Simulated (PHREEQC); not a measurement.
Predominance of Cu at 25 °C: total Cu 2e-06 mol/kgw, in an inert sodium salt; pH is set by adding NaOH or an inert acid, and the ionic strength runs from 0.10 to 0.67 mol/kgw over the map. No CO2 enters from the air. The second axis is log10 of total S(6) in mol/kgw; Cu is present as Cu(2), under 0.21 atm of O2. The run lets Tenorite, Brochantite, Antlerite, Chalcanthite precipitate or redissolve, and no other solid.  Each point names the form that holds most of the Cu.

Computed with PHREEQC (ion-association model, wateq4f.dat).

```
log total S(6) | pH from 1 to 13 in steps of 0.75
  -0.9 | 11111111122222223
 -1.32 | 11111111122222223
 -1.73 | 11111111122222223
 -2.15 | 11111111122222223
 -2.57 | 11111111122222223
 -2.98 | 11111111122222223
  -3.4 | 11111111122222223
 -3.82 | 11111111122222223
 -4.23 | 11111111122222223
 -4.65 | 11111111122222223
 -5.07 | 11111111122222223
 -5.48 | 11111111122222223
  -5.9 | 11111111122222223
```

Key: 1 = Cu+2, 2 = Tenorite (solid), 3 = Cu(OH)4-2.

Phases and species missing from the database can't appear, and slow reactions may keep a real system off this map.
